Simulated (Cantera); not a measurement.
# SiH2Cl2 + O3 + N2 + H2O (silicon oxide and oxynitride deposition)

Feed: 1 mol SiH2Cl2, 0.4 mol O3, a varied amount of N2, 0.12 mol H2O, held at 0.00260 bar.

These are equilibrium values from Cantera (NASA tables, ideal gas, pure condensed phases), not measurements of a reactor. Candidate condensed phases: H2O, NH4Cl, Si, SiO2, Si2N2O, Si3N4; 47 gas species. N2 is the only nitrogen source here; it is nearly inert below about 1500 K, so the nitride shown seldom forms there in practice. Mutual solubility and eutectic melting of coexisting phases are not modelled. The tables' values for SiCl3 are old estimates. The tables hold silica as quartz up to 1696 K and as liquid above; real silica turns to tridymite and cristobalite and melts near 1996 K. Rates play no part.

**Question.** Map the stable condensed phases over T = 1275, 1325, 1375, 1425, 1475, 1525, 1575, 1625, 1675, 1725, 1775 K and n(N2) in mol = 4.9, 8.9, 13, 17, 21, 25, 29, 33, 37, 41.

**Answer.** 
```
T in K \ n(N2) in mol
         4.9 8.9  13  17  21  25  29  33  37  41
   1775    A   A   A   A   A   A   A   A   A   A
   1725    A   A   A   A   A   A   A   A   A   A
   1675    A   A   A   A   A   A   A   A   A   A
   1625    A   A   A   A   A   A   A   A   A   A
   1575    B   A   A   A   A   A   A   A   A   A
   1525    B   B   B   B   B   B   B   B   B   A
   1475    B   B   B   B   B   B   B   B   B   B
   1425    B   B   B   B   B   B   B   B   B   B
   1375    B   B   B   B   B   B   B   B   B   B
   1325    B   B   B   B   B   B   B   B   B   B
   1275    B   B   B   B   B   B   B   B   B   B
```
A: SiO2; B: SiO2 + Si2N2O.
